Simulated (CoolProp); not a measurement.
A single-stage vapour-compression cycle with the fluid: evaporating at 291.15 K (dew point), condensing at 331.15 K (bubble point), superheat 5 K, subcooling 2 K, compressor efficiency 0.65, no pressure losses. The same conditions are run with several fluids, on thermodynamics alone (safety and materials aside).

The numbers come from the reference Helmholtz-energy equation of state of each fluid (c-C4F8 (RC318): Platzer 1990; R404A: Lemmon 2003; cis-2-butene: Lemmon 2005; 1-butene: Lemmon 2005; sulfur dioxide: Gao 2016; R134a: Tillner-Roth 1994) in CoolProp. The equations of Platzer and Polt are older, rougher fits. Blends and air are pseudo-pure fits.

| fluid | cooling COP | pressure ratio | discharge temperature (K) | refrigerating effect (kJ/kg) | volumetric capacity (kJ/m³) |
|---|---|---|---|---|---|
| c-C4F8 (RC318) | 3.47 | 3.21 | 331.1 | 67.7 | 1480 |
| R404A | 3.07 | 2.69 | 348.4 | 91.1 | 4650 |
| cis-2-butene | 4.10 | 3.25 | 352.7 | 320 | 1310 |
| 1-butene | 4.00 | 3.04 | 347.7 | 285 | 1670 |
| sulfur dioxide | 4.07 | 3.39 | 417.0 | 313 | 2660 |
| R134a | 3.71 | 2.99 | 349.8 | 133 | 3360 |

The compression ends wet for: c-C4F8 (RC318).
